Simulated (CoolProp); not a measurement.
A single-stage vapour-compression cycle with the fluid: evaporating at 282.15 K (dew point), condensing at 325.15 K (bubble point), superheat 0 K, subcooling 0 K, compressor efficiency 0.65, no pressure losses. The same conditions are run with several fluids, on thermodynamics alone (safety and materials aside).

Model: reference Helmholtz-energy equation of state of each fluid (CF3OCH3 (HFE-143m): Akasaka 2012; propyne: Polt 1992; hydrogen sulfide: Lemmon 2006; isobutane: Bücker 2006; R1234ze(Z): Akasaka 2019; n-butane: Bücker 2006), in CoolProp. The equations of Platzer and Polt are older, rougher fits.

Task: Rank CF3OCH3 (HFE-143m), propyne, hydrogen sulfide, isobutane, R1234ze(Z), n-butane by cooling COP, highest first.

Result: propyne (3.61), R1234ze(Z) (3.56), n-butane (3.47), isobutane (3.37), hydrogen sulfide (3.31), CF3OCH3 (HFE-143m) (3.24)

| fluid | pressure ratio | discharge temperature (K) | refrigerating effect (kJ/kg) | volumetric capacity (kJ/m³) |
|---|---|---|---|---|
| CF3OCH3 (HFE-143m) | 3.38 | 336.5 | 127 | 2120 |
| propyne | 3.33 | 357.3 | 382 | 2540 |
| hydrogen sulfide | 2.78 | 395.0 | 348 | 7800 |
| isobutane | 3.37 | 332.0 | 239 | 1360 |
| R1234ze(Z) | 4.20 | 341.7 | 160 | 805 |
| n-butane | 3.64 | 333.5 | 270 | 1010 |
